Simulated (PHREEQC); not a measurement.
PHREEQC input (ion-association model, phreeqc.dat):

```
SOLUTION 1
  temp 25
  units mmol/kgw
  pH 7 charge
  P 1.1
  Na 3.3
END
```

Output:

```
Initial solution 1.

-----------------------------Solution composition------------------------------

	Elements           Molality       Moles

	Na                3.300e-03   3.300e-03
	P                 1.100e-03   1.100e-03

----------------------------Description of solution----------------------------

                                       pH  =  10.978      Charge balance
                                       pe  =   4.000
    Specific Conductance (µS/cm,  25°C)  = 459
                        Density (g/cm³)  =   0.99724
                               Volume (L)  =   1.00296
                        Activity of water  =   1.000
                 Ionic strength (mol/kgw)  =   4.518e-03
                       Mass of water (kg)  =   1.000e+00
                 Total alkalinity (eq/kg)  =   2.200e-03
                       Temperature (°C)  =  25.00
                  Electrical balance (eq)  =  -4.583e-17
 Percent error, 100*(Cat-|An|)/(Cat+|An|)  =  -0.00
                               Iterations  =  10
                                  Total H  = 1.110145e+02
                                  Total O  = 5.551165e+01

----------------------------Distribution of species----------------------------

                                               Log       Log       Log    mole V
   Species          Molality    Activity  Molality  Activity     Gamma  cm³/mol

   OH-             1.036e-03   9.630e-04    -2.985    -3.016    -0.032     -4.07
   H+              1.122e-11   1.051e-11   -10.950   -10.978    -0.029      0.00
   H2O             5.551e+01   9.999e-01     1.744    -0.000     0.000     18.07
H(0)          1.562e-33
   H2              7.811e-34   7.819e-34   -33.107   -33.107     0.000     28.61
Na            3.300e-03
   Na+             3.295e-03   3.067e-03    -2.482    -2.513    -0.031     -1.43
   NaHPO4-         4.979e-06   4.640e-06    -5.303    -5.333    -0.031     33.77
   NaOH            2.951e-16   2.954e-16   -15.530   -15.530     0.000     (0)
O(0)          1.362e-26
   O2              6.810e-27   6.817e-27   -26.167   -26.166     0.000     30.40
P             1.100e-03
   HPO4-2          1.031e-03   7.758e-04    -2.987    -3.110    -0.123      6.84
   PO4-3           6.392e-05   3.328e-05    -4.194    -4.478    -0.283    -22.94
   NaHPO4-         4.979e-06   4.640e-06    -5.303    -5.333    -0.031     33.77
   H2PO4-          1.409e-07   1.313e-07    -6.851    -6.882    -0.031     33.25
   H3PO4           2.030e-16   2.032e-16   -15.693   -15.692     0.000     47.41

------------------------------Saturation indices-------------------------------

  Phase               SI** log IAP   log K(298 K,   1 atm)

  H2(g)           -30.01    -33.11   -3.10  H2
  H2O(g)           -1.50     -0.00    1.50  H2O
  O2(g)           -23.27    -26.17   -2.89  O2

**For a gas, SI = log10(fugacity). Fugacity = pressure * phi / 1 atm.
  For ideal gases, phi = 1.
```

This is a speciation only: nothing precipitates in the calculation. Rows of some solids may be left out of the saturation table. The pe isn't typed and stays at its default of 4, so the indices of metals, sulfur and redox gases mean little.
